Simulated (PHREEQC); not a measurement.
PHREEQC input (ion-association model, wateq4f.dat):

```
SOLUTION 1
  temp 25
  units mol/kgw
  pH 7 charge
  Cl 0.122
  Mg 0.011
  C(4) 0.00012
  Na 0.00012
  K 0.1
END
```

Output (species under 1e-12 mol/kgw left out):

```
Initial solution 1.

-----------------------------Solution composition------------------------------

	Elements           Molality       Moles

	C(4)              1.200e-04   1.200e-04
	Cl                1.220e-01   1.220e-01
	K                 1.000e-01   1.000e-01
	Mg                1.100e-02   1.100e-02
	Na                1.200e-04   1.200e-04

----------------------------Description of solution----------------------------

                                       pH  =   7.749      Charge balance
                                       pe  =   4.000
                        Activity of water  =   0.996
                 Ionic strength (mol/kgw)  =   1.331e-01
                       Mass of water (kg)  =   1.000e+00
                 Total alkalinity (eq/kg)  =   1.200e-04
                       Total CO2 (mol/kg)  =   1.200e-04
                       Temperature (°C)  =  25.00
                  Electrical balance (eq)  =   1.154e-10
 Percent error, 100*(Cat-|An|)/(Cat+|An|)  =   0.00
                               Iterations  =   5
                                  Total H  = 1.110126e+02
                                  Total O  = 5.550658e+01

----------------------------Distribution of species----------------------------

                                               Log       Log       Log    mole V
   Species          Molality    Activity  Molality  Activity     Gamma  cm³/mol

   OH-             7.571e-07   5.598e-07    -6.121    -6.252    -0.131     (0)
   H+              2.189e-08   1.781e-08    -7.660    -7.749    -0.090      0.00
   H2O             5.551e+01   9.960e-01     1.744    -0.002     0.000     18.07
C(4)          1.200e-04
   HCO3-           1.097e-04   8.458e-05    -3.960    -4.073    -0.113     (0)
   MgHCO3+         5.500e-06   4.117e-06    -5.260    -5.385    -0.126     (0)
   CO2             3.298e-06   3.401e-06    -5.482    -5.468     0.013     (0)
   MgCO3           8.574e-07   8.841e-07    -6.067    -6.054     0.013     (0)
   CO3-2           6.304e-07   2.227e-07    -6.200    -6.652    -0.452     (0)
   NaHCO3          4.240e-09   4.372e-09    -8.373    -8.359     0.013     (0)
   NaCO3-          4.944e-10   3.811e-10    -9.306    -9.419    -0.113     (0)
Cl            1.220e-01
   Cl-             1.220e-01   9.063e-02    -0.914    -1.043    -0.129     (0)
K             1.000e-01
   K+              1.000e-01   7.429e-02    -1.000    -1.129    -0.129     (0)
Mg            1.100e-02
   Mg+2            1.099e-02   4.160e-03    -1.959    -2.381    -0.422     (0)
   MgHCO3+         5.500e-06   4.117e-06    -5.260    -5.385    -0.126     (0)
   MgOH+           1.075e-06   8.447e-07    -5.969    -6.073    -0.105     (0)
   MgCO3           8.574e-07   8.841e-07    -6.067    -6.054     0.013     (0)
Na            1.200e-04
   Na+             1.200e-04   9.191e-05    -3.921    -4.037    -0.116     (0)
   NaHCO3          4.240e-09   4.372e-09    -8.373    -8.359     0.013     (0)
   NaCO3-          4.944e-10   3.811e-10    -9.306    -9.419    -0.113     (0)

------------------------------Saturation indices-------------------------------

  Phase               SI** log IAP   log K(298 K,   1 atm)

  Brucite          -3.73     13.11   16.84  Mg(OH)2
  CO2(g)           -4.00     -5.47   -1.47  CO2
  H2(g)           -23.50    -26.65   -3.15  H2
  H2O(g)           -1.51     -0.00    1.51  H2O
  Halite           -6.66     -5.08    1.58  NaCl
  Magnesite        -1.00     -9.03   -8.03  MgCO3
  Nahcolite        -7.56     -8.11   -0.55  NaHCO3
  Natron          -13.43    -14.74   -1.31  Na2CO3:10H2O
  O2(g)           -36.19    -39.09   -2.89  O2
  Thermonatrite   -14.85    -14.73    0.12  Na2CO3:H2O
  Trona           -22.04    -22.84   -0.80  NaHCO3:Na2CO3:2H2O

**For a gas, SI = log10(fugacity). Fugacity = pressure * phi / 1 atm.
  For ideal gases, phi = 1.
```

This is a speciation only: nothing precipitates in the calculation. Complexes and solids missing from the database can't appear. Rows of some solids may be left out of the saturation table. The pe isn't typed and stays at its default of 4, so the indices of metals, sulfur and redox gases mean little.
